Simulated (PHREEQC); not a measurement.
Part of a PHREEQC output (ion-association model, wateq4f.dat) (species under 1e-09 mol/kgw left out):

```
Initial solution 1.

-----------------------------Solution composition------------------------------

	Elements           Molality       Moles

	Cl                1.440e-01   1.440e-01
	Mg                7.200e-02   7.200e-02
	Na                1.700e-01   1.700e-01
	S(6)              8.500e-02   8.500e-02

----------------------------Description of solution----------------------------

                                       pH  =   6.781      Charge balance
                                       pe  =   4.000
                        Activity of water  =   0.993
                 Ionic strength (mol/kgw)  =   3.307e-01
                       Mass of water (kg)  =   1.000e+00
                 Total alkalinity (eq/kg)  =  -7.263e-18
                       Temperature (°C)  =  25.00
                  Electrical balance (eq)  =  -1.914e-14
 Percent error, 100*(Cat-|An|)/(Cat+|An|)  =  -0.00
                               Iterations  =   8
                                  Total H  = 1.110124e+02
                                  Total O  = 5.584622e+01

----------------------------Distribution of species----------------------------

                                               Log       Log       Log    mole V
   Species          Molality    Activity  Molality  Activity     Gamma  cm³/mol

   H+              2.127e-07   1.656e-07    -6.672    -6.781    -0.109      0.00
   OH-             9.009e-08   6.000e-08    -7.045    -7.222    -0.177     (0)
   H2O             5.551e+01   9.927e-01     1.744    -0.003     0.000     18.07
Cl            1.440e-01
   Cl-             1.440e-01   9.700e-02    -0.842    -1.013    -0.172     (0)
Mg            7.200e-02
   Mg+2            4.140e-02   1.282e-02    -1.383    -1.892    -0.509     (0)
   MgSO4           3.060e-02   3.302e-02    -1.514    -1.481     0.033     (0)
   MgOH+           3.776e-07   2.789e-07    -6.423    -6.555    -0.132     (0)
Na            1.700e-01
   Na+             1.611e-01   1.161e-01    -0.793    -0.935    -0.142     (0)
   NaSO4-          8.934e-03   6.395e-03    -2.049    -2.194    -0.145     (0)
S(6)          8.500e-02
   SO4-2           4.546e-02   1.099e-02    -1.342    -1.959    -0.617     (0)
   MgSO4           3.060e-02   3.302e-02    -1.514    -1.481     0.033     (0)
   NaSO4-          8.934e-03   6.395e-03    -2.049    -2.194    -0.145     (0)
   HSO4-           2.550e-07   1.770e-07    -6.593    -6.752    -0.159     (0)

------------------------------Saturation indices-------------------------------

  Phase               SI** log IAP   log K(298 K,   1 atm)

  Brucite          -5.18     11.66   16.84  Mg(OH)2
  Epsomite         -1.73     -3.87   -2.14  MgSO4:7H2O
  H2(g)           -21.56    -24.71   -3.15  H2
  H2O(g)           -1.51     -0.00    1.51  H2O
  Halite           -3.53     -1.95    1.58  NaCl
  Mirabilite       -2.75     -3.86   -1.11  Na2SO4:10H2O
  O2(g)           -40.07    -42.96   -2.89  O2
  Thenardite       -3.65     -3.83   -0.18  Na2SO4

**For a gas, SI = log10(fugacity). Fugacity = pressure * phi / 1 atm.
  For ideal gases, phi = 1.
```

Problem. What share of the Mg does its main species hold, and what mean charge does dissolved Mg carry?

Solution. Mg+2 holds 57 % of the Mg; over all its species the charge per Mg is 1.15.

Precipitation was switched off in this run. Species that the database lacks are ignored. Rows of some solids may be left out of the saturation table. The pe isn't typed and stays at its default of 4, so the indices of metals, sulfur and redox gases mean little.
